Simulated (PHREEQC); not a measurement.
PHREEQC input (Pitzer model, pitzer.dat):

```
SOLUTION 1
  temp 25
  units mol/kgw
  pH 7 charge
  Cl 11.2
  Mg 3
  Ca 2.6
  Br 0.2
  K 0.2
END
```

Output (species under 1e-08 mol/kgw left out):

```
Initial solution 1.

-----------------------------Solution composition------------------------------

	Elements           Molality       Moles

	Br                2.000e-01   2.000e-01
	Ca                2.600e+00   2.600e+00
	Cl                1.120e+01   1.120e+01
	K                 2.000e-01   2.000e-01
	Mg                3.000e+00   3.000e+00

----------------------------Description of solution----------------------------

                                       pH  =   2.921      Charge balance
                                       pe  =   4.000
    Specific Conductance (µS/cm,  25°C)  = 131308
                        Density (g/cm³)  =   1.35068
                               Volume (L)  =   1.18311
                        Activity of water  =   0.391
                 Ionic strength (mol/kgw)  =   1.700e+01
                       Mass of water (kg)  =   1.000e+00
                 Total alkalinity (eq/kg)  =   4.123e-14
                       Temperature (°C)  =  25.00
                  Electrical balance (eq)  =   5.225e-12
 Percent error, 100*(Cat-|An|)/(Cat+|An|)  =   0.00
                               Iterations  =  24
                         Gamma iterations  =   9
                      Osmotic coefficient  =   3.02841
                         Density of water  =   0.99704
                                  Total H  = 1.110124e+02
                                  Total O  = 5.550622e+01

----------------------------Distribution of species----------------------------

                                                    MacInnes  MacInnes
                                MacInnes       Log       Log       Log    mole V
   Species          Molality    Activity  Molality  Activity     Gamma  cm³/mol

   H+              4.765e-06   1.200e-03    -5.322    -2.921     2.401      0.00
   H2O             5.551e+01   3.913e-01     1.744    -0.408     0.000     18.07
Br            2.000e-01
   Br-             2.000e-01   4.471e-01    -0.699    -0.350     0.349     26.32
Ca            2.600e+00
   Ca+2            2.600e+00   1.000e+03     0.415     3.566     3.151    -10.19
Cl            1.120e+01
   Cl-             1.120e+01   1.084e+01     1.049     1.035    -0.014     21.19
K             2.000e-01
   K+              2.000e-01   3.475e-01    -0.699    -0.459     0.240     16.85
Mg            3.000e+00
   Mg+2            3.000e+00   1.000e+03     0.477     4.277     3.800    -13.13
   MgOH+           4.761e-06   9.567e-06    -5.322    -5.019     0.303     (0)

------------------------------Saturation indices-------------------------------

  Phase               SI** log IAP   log K(298 K,   1 atm)

  Bischofite       -0.69      3.90    4.59  MgCl2:6H2O
  Brucite          -7.81    -18.69  -10.88  Mg(OH)2
  Carnallite        0.05      4.48    4.42  KMgCl3:6H2O
  H2O(g)           -1.91     -0.41    1.50  H2O
  MgCl2_2H2O       -9.02      5.53   14.56  MgCl2:2H2O
  MgCl2_4H2O       -2.26      4.72    6.98  MgCl2:4H2O
  Portlandite     -14.21    -19.40   -5.19  Ca(OH)2
  Sylvite          -0.33      0.58    0.90  KCl

**For a gas, SI = log10(fugacity). Fugacity = pressure * phi / 1 atm.
  For ideal gases, phi = 1.
```

Precipitation was switched off in this run. Rows of some solids may be left out of the saturation table. The pe isn't typed and stays at its default of 4, so the indices of metals, sulfur and redox gases mean little.
